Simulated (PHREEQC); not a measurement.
Part of a PHREEQC output (ion-association model, phreeqc.dat) (species under 1e-09 mol/kgw left out):

```
Initial solution 1.

-----------------------------Solution composition------------------------------

	Elements           Molality       Moles

	C(4)              8.210e-04   8.210e-04  Equilibrium with CO2(g)
	K                 1.620e-03   1.620e-03
	N(-3)             3.700e-03   3.700e-03
	S(6)              8.100e-04   8.100e-04

----------------------------Description of solution----------------------------

                                       pH  =   8.466      Charge balance
                                       pe  =   4.000
    Specific Conductance (µS/cm,  75°C)  = 802
                        Density (g/cm³)  =   0.97496
                               Volume (L)  =   1.02595
                        Activity of water  =   1.000
                 Ionic strength (mol/kgw)  =   3.310e-03
                       Mass of water (kg)  =   1.000e+00
                 Total alkalinity (eq/kg)  =   3.700e-03
                       Total CO2 (mol/kg)  =   8.210e-04
                       Temperature (°C)  =  75.00
                  Electrical balance (eq)  =   1.572e-12
 Percent error, 100*(Cat-|An|)/(Cat+|An|)  =   0.00
                               Iterations  =  12
                                  Total H  = 1.110253e+02
                                  Total O  = 5.551198e+01

----------------------------Distribution of species----------------------------

                                               Log       Log       Log    mole V
   Species          Molality    Activity  Molality  Activity     Gamma  cm³/mol

   OH-             6.439e-05   6.003e-05    -4.191    -4.222    -0.030     -4.39
   H+              3.643e-09   3.419e-09    -8.439    -8.466    -0.028      0.00
   H2O             5.551e+01   9.999e-01     1.744    -0.000     0.000     18.48
C(4)          8.210e-04
   HCO3-           7.944e-04   7.424e-04    -3.100    -3.129    -0.029     25.67
   CO3-2           2.134e-05   1.628e-05    -4.671    -4.788    -0.118     -8.13
   CO2             5.323e-06   5.327e-06    -5.274    -5.273     0.000     37.08
K             1.620e-03
   K+              1.606e-03   1.497e-03    -2.794    -2.825    -0.030      9.92
   KSO4-           1.427e-05   1.333e-05    -4.846    -4.875    -0.029     34.03
N(-3)         3.700e-03
   NH3             2.799e-03   2.801e-03    -2.553    -2.553     0.000     24.50
   NH4+            8.945e-04   8.329e-04    -3.048    -3.079    -0.031     18.04
   NH4SO4-         6.905e-06   6.442e-06    -5.161    -5.191    -0.030     46.39
S(6)          8.100e-04
   SO4-2           7.888e-04   6.004e-04    -3.103    -3.222    -0.119     15.48
   KSO4-           1.427e-05   1.333e-05    -4.846    -4.875    -0.029     34.03
   NH4SO4-         6.905e-06   6.442e-06    -5.161    -5.191    -0.030     46.39

------------------------------Saturation indices-------------------------------

  Phase               SI** log IAP   log K(348 K,   1 atm)

  CO2(g)           -3.40     -5.27   -1.87  CO2	 Pressure   0.0 atm, phi 1.000
  H2(g)           -25.13    -28.27   -3.13  H2
  H2O(g)           -0.42     -0.00    0.42  H2O
  NH3(g)           -3.48     -2.55    0.93  NH3
  O2(g)           -18.93    -22.03   -3.10  O2

**For a gas, SI = log10(fugacity). Fugacity = pressure * phi / 1 atm.
  For ideal gases, phi = 1.
```

Problem. What share of the N does its main species hold, and what mean charge does dissolved N carry?

Solution. NH3 holds 76 % of the N; over all its species the charge per N is 0.24.

No solid was allowed to form. At this temperature some constants are extrapolated from 25 °C, and those without enthalpy data are left unchanged. Rows of some solids may be left out of the saturation table. The pe isn't typed and stays at its default of 4, so the indices of metals, sulfur and redox gases mean little. Solids whose constants lack an enthalpy keep their 25 °C log K in the table.
